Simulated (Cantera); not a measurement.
A freely propagating, adiabatic, planar premixed flame of 4.25 % C2H6, 20.1 % O2, 75.6 % N2, equivalence ratio 0.74, unburnt at 350 K and 13300 Pa; multicomponent transport, grid criteria slope 0.08 and curve 0.16, no radiation.

Detailed kinetics in Cantera: GRI-Mech 3.0 (53 species, 325 reactions). Burning velocities carry a grid error of a few per cent, more on coarse grids.

x: mole fraction of selected species; z is measured from the peak of heat release.

| z (mm) | T (K) | u (m/s) | x C2H6 | x O2 | x H2 | x H2O2 | x N2O | x H |
|---|---|---|---|---|---|---|---|---|
| -7.49 | 350 | 0.556 | 0.0425 | 0.201 | 0.000421 | 1.27e-8 | <1e-8 | <1e-8 |
| -4.99 | 351 | 0.558 | 0.0424 | 0.201 | 0.00142 | 2.69e-7 | <1e-8 | <1e-8 |
| -3.75 | 355 | 0.566 | 0.0424 | 0.200 | 0.00266 | 1.23e-6 | <1e-8 | <1e-8 |
| -2.50 | 399 | 0.638 | 0.0418 | 0.196 | 0.00544 | 1.06e-5 | <1e-8 | 4.10e-8 |
| -1.25 | [?] | 1.23 | [?] | [?] | [?] | [?] | <1e-8 | [?] |
| -0.624 | 1132 | 1.87 | 0.0157 | 0.133 | 0.0124 | 2.34e-5 | <1e-8 | 0.000352 |
| 0 | 1483 | 2.48 | 0.00150 | 0.0942 | 0.0122 | 2.91e-6 | 1.10e-8 | 0.00241 |
| 0.624 | 1598 | 2.68 | 8.20e-6 | 0.0732 | 0.00836 | 1.76e-7 | 1.97e-8 | 0.00526 |
| 1.25 | 1625 | 2.72 | 1.03e-8 | 0.0654 | 0.00640 | 1.55e-7 | 2.60e-8 | 0.00694 |
| 2.50 | 1657 | 2.76 | <1e-8 | 0.0601 | 0.00602 | 1.42e-7 | 2.93e-8 | 0.00790 |
| 4.99 | 1701 | 2.82 | <1e-8 | 0.0572 | 0.00593 | 1.16e-7 | 3.03e-8 | 0.00732 |
| 9.99 | 1756 | 2.90 | <1e-8 | 0.0556 | [?] | [?] | [?] | [?] |
| 20.0 | 1820 | 2.99 | <1e-8 | 0.0542 | 0.00393 | 5.75e-8 | 3.91e-8 | 0.00324 |

Task: Complete the blanks.

Result: 
- -1.25, T (K): 754
- -1.25, x C2H6: 0.0318
- -1.25, x O2: 0.167
- -1.25, x H2: 0.0101
- -1.25, x H2O2: 3.16e-5
- -1.25, x H: 2.76e-5
- 9.99, x H2: 0.00515
- 9.99, x H2O2: 8.48e-8
- 9.99, x N2O: 3.32e-8
- 9.99, x H: 0.00539
